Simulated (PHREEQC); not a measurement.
Part of a PHREEQC output (ion-association model, wateq4f.dat) (species under 1e-09 mol/kgw left out):

```
Initial solution 1.

-----------------------------Solution composition------------------------------

	Elements           Molality       Moles

	F                 2.500e-03   2.500e-03
	S(6)              1.600e-03   1.600e-03
	Zn                1.600e-03   1.600e-03

----------------------------Description of solution----------------------------

                                       pH  =   3.030      Charge balance
                                       pe  =   4.000
                        Activity of water  =   1.000
                 Ionic strength (mol/kgw)  =   6.422e-03
                       Mass of water (kg)  =   1.000e+00
                 Total alkalinity (eq/kg)  =  -2.500e-03
                       Temperature (°C)  =  25.00
                  Electrical balance (eq)  =  -2.061e-16
 Percent error, 100*(Cat-|An|)/(Cat+|An|)  =  -0.00
                               Iterations  =   7
                                  Total H  = 1.110149e+02
                                  Total O  = 5.551262e+01

----------------------------Distribution of species----------------------------

                                               Log       Log       Log    mole V
   Species          Molality    Activity  Molality  Activity     Gamma  cm³/mol

   H+              1.008e-03   9.343e-04    -2.996    -3.030    -0.033      0.00
   H2O             5.551e+01   9.999e-01     1.744    -0.000     0.000     18.07
F             2.500e-03
   HF              1.385e-03   1.387e-03    -2.859    -2.858     0.001     (0)
   F-              1.079e-03   9.897e-04    -2.967    -3.005    -0.037     (0)
   ZnF+            1.505e-05   1.382e-05    -4.823    -4.859    -0.037     (0)
   HF2-            5.740e-06   5.266e-06    -5.241    -5.279    -0.037     (0)
   H2F2            5.004e-06   5.012e-06    -5.301    -5.300     0.001     (0)
S(6)          1.600e-03
   SO4-2           1.290e-03   9.245e-04    -2.889    -3.034    -0.145     (0)
   ZnSO4           2.140e-04   2.143e-04    -3.670    -3.669     0.001     (0)
   HSO4-           9.135e-05   8.398e-05    -4.039    -4.076    -0.037     (0)
   Zn(SO4)2-2      2.261e-06   1.610e-06    -5.646    -5.793    -0.147     (0)
Zn            1.600e-03
   Zn+2            1.369e-03   9.888e-04    -2.864    -3.005    -0.141     (0)
   ZnSO4           2.140e-04   2.143e-04    -3.670    -3.669     0.001     (0)
   ZnF+            1.505e-05   1.382e-05    -4.823    -4.859    -0.037     (0)
   Zn(SO4)2-2      2.261e-06   1.610e-06    -5.646    -5.793    -0.147     (0)
   ZnOH+           1.263e-09   1.160e-09    -8.899    -8.935    -0.037     (0)

------------------------------Saturation indices-------------------------------

  Phase               SI** log IAP   log K(298 K,   1 atm)

  Bianchite        -4.27     -6.04   -1.76  ZnSO4:6H2O
  Goslarite        -4.08     -6.04   -1.96  ZnSO4:7H2O
  H2(g)           -14.06    -17.21   -3.15  H2
  H2O(g)           -1.51     -0.00    1.51  H2O
  O2(g)           -55.07    -57.96   -2.89  O2
  Zincite(c)       -8.09      3.05   11.14  ZnO
  Zincosite        -9.05     -6.04    3.01  ZnSO4
  Zn(OH)2-a        -9.40      3.05   12.45  Zn(OH)2
  Zn(OH)2-b        -8.70      3.05   11.75  Zn(OH)2
  Zn(OH)2-c        -9.15      3.05   12.20  Zn(OH)2
  Zn(OH)2-e        -8.45      3.05   11.50  Zn(OH)2
  Zn(OH)2-g        -8.66      3.05   11.71  Zn(OH)2
  Zn2(OH)2SO4     -10.48     -2.98    7.50  Zn2(OH)2SO4
  Zn3O(SO4)2      -28.04     -9.02   19.02  ZnO:2ZnSO4
  Zn4(OH)6SO4     -25.28      3.12   28.40  Zn4(OH)6SO4
  ZnF2             -7.49     -9.01   -1.52  ZnF2
  ZnMetal         -36.76    -11.00   25.76  Zn
  ZnO(a)           -8.26      3.05   11.31  ZnO
  ZnSO4:H2O        -5.47     -6.04   -0.57  ZnSO4:H2O

**For a gas, SI = log10(fugacity). Fugacity = pressure * phi / 1 atm.
  For ideal gases, phi = 1.
```

Q: What share of the F does its main species hold, and what mean charge does dissolved F carry?

A: HF holds 55 % of the F; over all its species the charge per F is -0.43.

No solid was allowed to form. Rows of some solids may be left out of the saturation table. The pe isn't typed and stays at its default of 4, so the indices of metals, sulfur and redox gases mean little.
